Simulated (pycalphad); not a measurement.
Phase fields of Si-Zr as a text map

CALPHAD calculation (pycalphad, COST 507 light-alloy database (1999)), 1 atm. The database dates from 1999; later assessments differ in places, in temperatures and in the compounds included. Diffusion is slow at the low end, where real alloys seldom reach equilibrium.

Columns run from 0.2 at.% Zr, then 2 to 98 at.% in steps of 2, to 99.8 at.%; rows are temperatures in °C.

```
 2297 aaaaaaaaaaaaaaaaaaaaaaaaaaaaaaaaaaaaaaaaaaaaaaaaaaa
 2220 aaaaaaaaaaaaaaaaaaaaaaaabbbbbbbbaaaaaaaaaaaaaaaaaaa
 2144 aaaaaaaaaaaaaaaaaaaaccccc?ddee?fggggaaaaaaaaaaaaaaa
 2067 aaaaaaaaaaaaaaaaacccccccc?ddee?fggggggaaaaaaaaaaaaa
 1990 aaaaaaaaaaaaaaacccccccccc?ddee?fggggggggaaaaaaaaaaa
 1914 aaaaaaaaaaaaaaccccccccccc?ddee?fhhiiiiiiiaaaaaaaaaa
 1837 aaaaaaaaaaaaccccccccccccc?ddee?fhhiiiiiiiiaaaaaaaaj
 1760 aaaaaaaaaaacccccccccccccc?ddee?fhhiiiiiiiiiaaaaaajj
 1684 aaaaaaaaaaccccccccccccccc?ddee?kkkiiiiiiiiiiaaaajjj
 1607 aaaaaaaalllllllllmmmmmmmm?ddee?kkknnnnoooooooaajjjj
 1530 aaaaaaallllllllllmmmmmmmm?ddee?kkknnnnppppppppppppp
 1454 aaaaallllllllllllmmmmmmmm?ddee?kkknnnnppppppppppppp
 1377 qqqalllllllllllllmmmmmmmm?ddee?kkknnnnppppppppppppp
 1300 rrrrrrrrrrrrrrrrrmmmmmmmm?ddee?kkknnnnppppppppppppp
 1224 rrrrrrrrrrrrrrrrrmmmmmmmm?ddee?kkknnnnppppppppppppp
 1147 rrrrrrrrrrrrrrrrrmmmmmmmm?ddee?kkknnnnppppppppppppp
 1070 rrrrrrrrrrrrrrrrrmmmmmmmm?ddee?kkknnnnppppppppppppp
  994 rrrrrrrrrrrrrrrrrmmmmmmmm?ddee?kkknnnnppppppppppppp
  917 rrrrrrrrrrrrrrrrrmmmmmmmm?ddee?kkknnnnppppppppppppp
  840 rrrrrrrrrrrrrrrrrmmmmmmmm?ddee?kkknnnnsssssssssssss
  764 rrrrrrrrrrrrrrrrrmmmmmmmm?ddee?kkknnnnsssssssssssss
  687 rrrrrrrrrrrrrrrrrmmmmmmmm?ddee?kkknnnnsssssssssssss
  610 rrrrrrrrrrrrrrrrrmmmmmmmm?ddee?kkknnnnsssssssssssss
  534 rrrrrrrrrrrrrrrrrmmmmmmmm?ddee?kkknnnnsssssssssssss
  457 rrrrrrrrrrrrrrrrrmmmmmmmm?ddee?kkknnnnsssssssssssss
  380 rrrrrrrrrrrrrrrrrmmmmmmmm?ddee?kkknnnnsssssssssssss
  304 rrrrrrrrrrrrrrrrrmmmmmmmm?ddee?kkknnnnsssssssssssss
  227 rrrrrrrrrrrrrrrrrmmmmmmmm?ddee?kkknnnnsssssssssssss
```

Key: a = LIQUID; b = LIQUID + SI4ZR5; c = LIQUID + SIZR; d = SI4ZR5 + SIZR; e = SI2ZR3 + SI4ZR5; f = SI2ZR3 + SI3ZR5; g = LIQUID + SI3ZR5; h = SI3ZR5 + SIZR2; i = LIQUID + SIZR2; j = BCC_A2 + LIQUID; k = SI2ZR3 + SIZR2; l = LIQUID + SI2ZR; m = SI2ZR + SIZR; n = SIZR2 + SIZR3; o = LIQUID + SIZR3; p = BCC_A2 + SIZR3; q = DIAMOND_A4 + LIQUID; r = DIAMOND_A4 + SI2ZR; s = HCP_A3 + SIZR3.

Database names, with the compositions (at.%) that they take in these runs: SI4ZR5: Zr 56 Si 44; SIZR: Si 50 Zr 50; SI2ZR3: Zr 60 Si 40; SI3ZR5: Zr 62 Si 38; SIZR2: Zr 67 Si 33; SIZR3: Zr 75 Si 25; SI2ZR: Si 67 Zr 33. BCC_A2 is bcc; HCP_A3 is hcp; DIAMOND_A4 is diamond (Si).
